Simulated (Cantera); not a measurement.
Charge: 1 mol CHF3, 0.01 mol HCl, equilibrated at 975 °C and 36.0 Pa.

Method: chemical equilibrium by Gibbs-energy minimisation in Cantera with the NASA 1993 tables (ideal gas, pure condensed phases). Candidate condensed phases: C, C6H6, C7H8, C8H18; 118 gas species. Gases not in the tables: C2F6 and larger saturated fluorocarbons. Kinetics and transport are ignored.

Base state: HF 0.664, CF4 0.329, Cl 0.00372, HCl 0.00263, CClF3 8.53e-5, Cl2 8.51e-5, CF2 1.38e-5 (mole fractions); condensed: C(graphite).

Task: What changes in the equilibrium state with this change: pressure from 36.0 Pa to 12.0 Pa?

Result: 
```tsv
species	before	after
HF	0.664	0.665
CF4	0.329	0.329
Cl	0.00372	0.00492
HCl	0.00263	0.00153
CF2	1.38e-5	2.39e-5
CClF3	8.53e-5	4.95e-5
C(graphite), mol	0.501	0.502
```
